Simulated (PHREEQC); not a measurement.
PHREEQC input (ion-association model, phreeqc.dat):

```
SOLUTION 1
  temp 55
  units mol/kgw
  pH 7 charge
  S(6) 0.08583
  Cu(2) 0.00033
  Mg 0.0045
END
```

Output (species under 1e-08 mol/kgw left out):

```
Initial solution 1.

-----------------------------Solution composition------------------------------

	Elements           Molality       Moles

	Cu(2)             3.300e-04   3.300e-04
	Mg                4.500e-03   4.500e-03
	S(6)              8.583e-02   8.583e-02

----------------------------Description of solution----------------------------

                                       pH  =   1.139      Charge balance
                                       pe  =   4.000
    Specific Conductance (µS/cm,  55°C)  = 52966
                        Density (g/cm³)  =   0.99100
                               Volume (L)  =   1.01770
                        Activity of water  =   0.997
                 Ionic strength (mol/kgw)  =   1.092e-01
                       Mass of water (kg)  =   1.000e+00
                 Total alkalinity (eq/kg)  =  -1.620e-01
                       Temperature (°C)  =  55.00
                  Electrical balance (eq)  =   6.363e-15
 Percent error, 100*(Cat-|An|)/(Cat+|An|)  =   0.00
                               Iterations  =   9
                                  Total H  = 1.111744e+02
                                  Total O  = 5.584954e+01

----------------------------Distribution of species----------------------------

                                               Log       Log       Log    mole V
   Species          Molality    Activity  Molality  Activity     Gamma  cm³/mol

   H+              8.920e-02   7.257e-02    -1.050    -1.139    -0.090      0.00
   H2O             5.551e+01   9.970e-01     1.744    -0.001     0.000     18.28
Cu(2)         3.300e-04
   Cu+2            2.460e-04   9.144e-05    -3.609    -4.039    -0.430    -26.38
   CuSO4           8.405e-05   8.619e-05    -4.075    -4.065     0.011     15.70
Mg            4.500e-03
   Mg+2            2.700e-03   1.020e-03    -2.569    -2.991    -0.423    -22.05
   MgSO4           1.800e-03   1.846e-03    -2.745    -2.734     0.011      6.63
S(6)          8.583e-02
   HSO4-           7.280e-02   5.567e-02    -1.138    -1.254    -0.116     41.70
   SO4-2           1.115e-02   3.825e-03    -1.953    -2.417    -0.465     17.57
   MgSO4           1.800e-03   1.846e-03    -2.745    -2.734     0.011      6.63
   CuSO4           8.405e-05   8.619e-05    -4.075    -4.065     0.011     15.70

------------------------------Saturation indices-------------------------------

  Phase               SI** log IAP   log K(328 K,   1 atm)

  H2(g)           -10.41    -13.55   -3.14  H2
  H2O(g)           -0.81     -0.00    0.81  H2O
  O2(g)           -53.44    -56.49   -3.05  O2

**For a gas, SI = log10(fugacity). Fugacity = pressure * phi / 1 atm.
  For ideal gases, phi = 1.
```

Precipitation was switched off in this run. Species that the database lacks are ignored. Away from 25 °C the constants follow the database's enthalpies or fits; those with neither stay at their 25 °C values. Rows of some solids may be left out of the saturation table. The pe isn't typed and stays at its default of 4, so the indices of metals, sulfur and redox gases mean little. Solids whose constants lack an enthalpy keep their 25 °C log K in the table.
